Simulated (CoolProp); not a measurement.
A single-stage vapour-compression cycle with the fluid: evaporating at 227.15 K (dew point), condensing at 253.15 K (bubble point), superheat 2 K, subcooling 0 K, compressor efficiency 0.9, no pressure losses. The same conditions are run with several fluids, on thermodynamics alone (safety and materials aside).

Computed with CoolProp (reference Helmholtz-energy equation of state of each fluid (n-perfluorobutane: Gao 2022; R410A: Lemmon 2003; R143a: Lemmon and Jacobsen 2000; R152A: Outcalt 1996; 1-butene: Lemmon 2005; R142b: Lemmon 2006)). Blends and air are pseudo-pure fits.

| fluid | cooling COP | pressure ratio | discharge temperature (K) | refrigerating effect (kJ/kg) | volumetric capacity (kJ/m³) |
|---|---|---|---|---|---|
| n-perfluorobutane | 6.71 | 4.12 | 253.1 | 85.1 | 120 |
| R410A | ? | ? | 278.1 | 233 | 1240 |
| R143a | 7.05 | 2.94 | 266.7 | 192 | 956 |
| R152A | 7.17 | ? | ? | ? | 374 |
| 1-butene | 7.24 | 3.66 | 269.5 | ? | ? |
| R142b | ? | 3.74 | 270.5 | 214 | 194 |

Task: Complete the blanks.

Result: 
- R410A, cooling COP: 7.01
- R410A, pressure ratio: 3.03
- R152A, pressure ratio: 3.52
- R152A, discharge temperature (K): 278.3
- R152A, refrigerating effect (kJ/kg): 309
- 1-butene, refrigerating effect (kJ/kg): 376
- 1-butene, volumetric capacity (kJ/m³): 176
- R142b, cooling COP: 7.22

The compression ends wet for: n-perfluorobutane.
